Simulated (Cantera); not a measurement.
Standard-state values (1 bar) from the NASA 1993 polynomials, evaluated with Cantera. Values are per mole of reaction as written; species without (g) are pure solids or liquids, kept so even where they would boil at 1 bar. NbO: taken at fixed stoichiometry.

Q: Between 725 and 1225 K, where is each reaction favourable under standard conditions?
- NbO + H2O(g) ⇌ Nb + 2 OH(g)

A: 
- NbO + H2O(g) ⇌ Nb + 2 OH(g): ΔG° is 616 kJ at 725 K and 530 kJ at 1225 K; it stays positive (K < 1). ΔH° is 740 kJ and ΔS° 172 J/K at 1225 K.
